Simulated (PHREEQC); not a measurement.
Part of a PHREEQC output (Pitzer model, pitzer.dat) (species under 1e-09 mol/kgw left out):

```
Initial solution 1.

-----------------------------Solution composition------------------------------

	Elements           Molality       Moles

	Cl                4.200e+00   4.200e+00
	Mg                1.200e-01   1.200e-01
	Na                1.000e-01   1.000e-01
	S(6)              1.200e-01   1.200e-01

----------------------------Description of solution----------------------------

                                       pH  =  -1.462      Charge balance
                                       pe  =   4.000
    Specific Conductance (µS/cm,  10°C)  = 463507
                        Density (g/cm³)  =   1.07986
                               Volume (L)  =   1.08327
                        Activity of water  =   0.784
                 Ionic strength (mol/kgw)  =   4.504e+00
                       Mass of water (kg)  =   1.000e+00
                 Total alkalinity (eq/kg)  =  -4.100e+00
                       Temperature (°C)  =  10.00
                  Electrical balance (eq)  =   2.453e-12
 Percent error, 100*(Cat-|An|)/(Cat+|An|)  =   0.00
                               Iterations  =  26
                         Gamma iterations  =   6
                      Osmotic coefficient  =   1.57886
                         Density of water  =   0.99970
                                  Total H  = 1.151124e+02
                                  Total O  = 5.598622e+01

----------------------------Distribution of species----------------------------

                                                    MacInnes  MacInnes
                                MacInnes       Log       Log       Log    mole V
   Species          Molality    Activity  Molality  Activity     Gamma  cm³/mol

   H+              4.012e+00   2.894e+01     0.603     1.462     0.858      0.00
   H2O             5.551e+01   7.841e-01     1.744    -0.106     0.000     18.02
Cl            4.200e+00
   Cl-             4.200e+00   2.346e+00     0.623     0.370    -0.253     19.24
Mg            1.200e-01
   Mg+2            1.200e-01   1.761e+00    -0.921     0.246     1.167    -18.22
Na            1.000e-01
   Na+             1.000e-01   3.212e-01    -1.000    -0.493     0.507      0.41
S(6)          1.200e-01
   HSO4-           8.778e-02   8.885e-02    -1.057    -1.051     0.005     40.49
   SO4-2           3.222e-02   4.834e-05    -1.492    -4.316    -2.824     22.84

------------------------------Saturation indices-------------------------------

  Phase               SI** log IAP   log K(283 K,   1 atm)

  Bischofite       -4.43      0.35    4.78  MgCl2:6H2O
  Brucite         -20.88    -31.95  -11.07  Mg(OH)2
  Epsomite         -2.84     -4.81   -1.97  MgSO4:7H2O
  H2O(g)           -2.02     -0.11    1.91  H2O
  Halite           -1.66     -0.12    1.54  NaCl
  Hexahydrite      -3.18     -4.70   -1.53  MgSO4:6H2O
  Kieserite        -4.13     -4.18   -0.04  MgSO4:H2O
  Leonhardite      -3.61     -4.49   -0.89  MgSO4:4H2O
  MgCl2_2H2O      -15.10      0.77   15.87  MgCl2:2H2O
  MgCl2_4H2O       -6.72      0.56    7.28  MgCl2:4H2O
  Mirabilite       -4.39     -6.36   -1.97  Na2SO4:10H2O
  Pentahydrite     -3.31     -4.60   -1.28  MgSO4:5H2O
  Thenardite       -5.07     -5.30   -0.23  Na2SO4

**For a gas, SI = log10(fugacity). Fugacity = pressure * phi / 1 atm.
  For ideal gases, phi = 1.
```

**Question.** What share of the S does its main species hold, and what mean charge does dissolved S carry?

**Answer.** HSO4- holds 73 % of the S; over all its species the charge per S is -1.27.

This is a speciation only: nothing precipitates in the calculation. Complexes and solids missing from the database can't appear. In brines, pH and single-ion activities rest on the MacInnes convention. Away from 25 °C the constants follow the database's enthalpies or fits; those with neither stay at their 25 °C values. Rows of some solids may be left out of the saturation table. The pe isn't typed and stays at its default of 4, so the indices of metals, sulfur and redox gases mean little. Solids whose constants lack an enthalpy keep their 25 °C log K in the table.
